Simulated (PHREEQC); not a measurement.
0.12 mol of Pyrite (FeS2) reacts with 1 kg of water holding 0.062 mol/kgw NaHCO3 at 25 °C by the database's rate law, with log area 0.4 (m² per mol), exponents 0.67, 0.5 (O2) and -0.11 (H+). Oxygen is held at 0.21 atm. No CO2 enters from the air. The run lets Fe(OH)3(a) precipitate or redissolve, and no other solid.

Model: ion-association model, phreeqc.dat, run in PHREEQC.

| time (s) | pH | dissolved Fe (mol/kgw) | dissolved S (mol/kgw) | Fe(OH)3(a) (mol) |
|---|---|---|---|---|
| 18750 | 8.07 | 2.57e-8 | 8.99e-6 | 4.47e-6 |
| 37500 | 8.06 | 2.57e-8 | 1.80e-5 | 8.96e-6 |
| 56250 | 8.06 | 2.56e-8 | 2.69e-5 | 1.34e-5 |
| 75000 | 8.06 | 2.56e-8 | 3.59e-5 | 1.79e-5 |
| 93750 | 8.05 | 2.56e-8 | 4.48e-5 | 2.24e-5 |
| 112500 | 8.05 | 2.56e-8 | 5.38e-5 | 2.69e-5 |
| 131200 | 8.04 | 2.56e-8 | 6.27e-5 | 3.13e-5 |
| 150000 | 8.04 | 2.56e-8 | 7.16e-5 | 3.58e-5 |
| 168800 | 8.03 | 2.56e-8 | 8.06e-5 | 4.03e-5 |
| 187500 | 8.03 | 2.56e-8 | 8.95e-5 | 4.47e-5 |
| 206200 | 8.03 | 2.56e-8 | 9.83e-5 | 4.91e-5 |
| 225000 | 8.02 | 2.56e-8 | 0.000107 | 5.36e-5 |
| 243800 | 8.02 | 2.56e-8 | 0.000116 | 5.80e-5 |
| 262500 | 8.01 | 2.56e-8 | 0.000125 | 6.25e-5 |
| 281200 | 8.01 | 2.56e-8 | 0.000134 | 6.69e-5 |
| 300000 | 8.01 | 2.56e-8 | 0.000143 | 7.13e-5 |

Fe(OH)3(a) from the start (pH 8.07).

Species that the database lacks are ignored.
